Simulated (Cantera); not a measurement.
Feed: 1 mol SiO₂, 1700 mol H₂, 1.5 mol N₂.

Equilibrium computed with Cantera from the NASA thermochemical tables; the gas is ideal and each condensed phase is pure. Candidate condensed phases: H₂O, Si, SiO₂, Si₂N₂O, Si₃N₄; 35 gas species. N₂ is the only nitrogen source here; it is nearly inert below about 1500 K, so the nitride shown seldom forms there in practice. Mutual solubility and eutectic melting of coexisting phases are not modelled. The tables hold silica as quartz up to 1696 K and as liquid above; real silica turns to tridymite and cristobalite and melts near 1996 K. Equilibrium is a limit: real reactors are often held back by kinetics, nucleation or transport.

### Question
What condenses at these points (T in K, P in Pa): (825, 42); (1025, 750); (875, 3200); (925, 10); (1175, 42)?

### Answer
```
T (K)  P in Pa  condensed phases  Si condensed (%)
-----  -------  ----------------  ----------------
825         42     SiO₂ + Si₂N₂O             100.0
1025       750     SiO₂ + Si₂N₂O             100.0
875       3200     SiO₂ + Si₂N₂O             100.0
925         10     SiO₂ + Si₂N₂O             100.0
1175        42              SiO₂              99.2
```
